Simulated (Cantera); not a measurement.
An isothermal, constant-pressure homogeneous reactor starts with 4.34 % CH4, 92.3 % H2, 1.48 % CO2, 1.94 % N2, at 2775 K and 10.00 Torr.

Model: GRI-Mech 3.0 (53 species, 325 reactions), integrated in Cantera. GRI-Mech 3.0 stops at C3 and has no aromatics, soot or wall deposition, so with more carbon than oxygen in the feed, carbon stays in small species such as C2H2 where larger ones or solid carbon would form. Radical loss at walls, strong at low pressure, is not modelled.

One state of this run: x CH4 = 0.00533; x H2 = 0.880; x CO2 = 0.000867; x H2O = 0.0117; x CH2CO = 3.57e-6; x H2O2 = 3.60e-12. x: mole fraction; the columns are a selection and need not sum to one.

Which value of t (s) does it belong to?
(A) 0.000910
(B) 2.00
(C) 0.154
(D) 0.0118

A, 0.000910
